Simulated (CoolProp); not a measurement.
A single-stage vapour-compression cycle with isopentane: evaporating at 258.15 K (dew point), condensing at 280.15 K (bubble point), superheat 0 K, subcooling 5 K, compressor efficiency 0.6, no pressure losses. Each further row changes one setting.

The numbers come from the reference Helmholtz-energy equation of state, Lemmon 2006 in CoolProp. It is a short technical equation, of lower accuracy than the large ones.

```csv
case,cooling COP,pressure ratio,discharge temperature (K),refrigerating effect (kJ/kg),volumetric capacity (kJ/m³)
as stated,6.76,2.68,291.5,338,199
evaporating temperature 263.15 K,9.07,2.11,288.5,345,254
condensing temperature 275.15 K,8.90,2.18,284.5,349,205
subcooling 10 K,6.98,2.68,291.5,349,205
superheat 10 K,6.79,2.68,301.7,353,199
compressor efficiency 0.5,5.63,2.68,297.5,338,199
```
